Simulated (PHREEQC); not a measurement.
Na2CO3 is added in steps, without added water, to 1 kg of water holding 8.7 mmol/kgw H3PO4, 46 mmol/kgw Na2HPO4 and 0.084 mmol/kgw NaCl, at 25 °C. O2 is buffered at 0.21 atm. The system is closed to CO2. The run lets Halite, Nahcolite, Natron precipitate or redissolve, and no other solid.

Base run: PHREEQC, ion-association model, wateq4f.dat. Each further column changes one thing. The table gives NaCO3- (mol/kgw).

```tsv
Na2CO3 added (mol)	base	Na2HPO4 left out	H3PO4 left out	NaCl left out	no solid may form
0	0	0	0	0	0
0.008	1.68e-5	?	0.00242	1.68e-5	1.68e-5
0.014	9.50e-5	6.42e-6	0.00470	9.49e-5	9.50e-5
0.022	0.00203	0.00122	?	0.00203	0.00203
0.028	0.00462	?	0.0107	0.00462	0.00462
0.036	0.00831	0.00603	0.0145	0.00831	0.00831
0.042	0.0112	?	0.0175	0.0112	0.0112
0.05	0.0153	0.0120	0.0216	0.0153	0.0153
0.056	0.0184	?	0.0248	0.0184	0.0184
0.064	0.0227	?	0.0292	0.0227	0.0227
```

Problem. Fill in the missing entries.

Solution. 
- 0.008, Na2HPO4 left out: 2.21e-7
- 0.022, H3PO4 left out: 0.00803
- 0.028, Na2HPO4 left out: 0.00310
- 0.042, Na2HPO4 left out: 0.00849
- 0.056, Na2HPO4 left out: 0.0149
- 0.064, Na2HPO4 left out: 0.0188

H3PO4, which wateq4f.dat lacks, is added to it with the constant of phreeqc.dat. Solids allowed in the column 'NaCl left out': Nahcolite, Natron.
